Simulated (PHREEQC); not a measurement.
Solution (25 °C): 0.023 mol/kgw H3PO4, 0.0012 mol/kgw HF and 0.0003 mol/kgw H4SiO4. Closed to the air; pH follows from the charge balance.

Equilibrium calculation in PHREEQC: ion-association model, wateq4f.dat.

Question: Give the saturation index SI = log(IAP/K) of Chalcedony (SiO2), SiO2(a) (SiO2), Quartz (SiO2), before anything precipitates. Which could form?

Answer: Chalcedony +0.03; SiO2(a) -0.81; Quartz +0.46. Supersaturated: Chalcedony, Quartz. (pH 2.03.)

H3PO4, which wateq4f.dat lacks, is added to it with the constant of phreeqc.dat. SiF6-2 is the database's only silicon fluoride.

A positive SI says that a solid can form, not how fast.
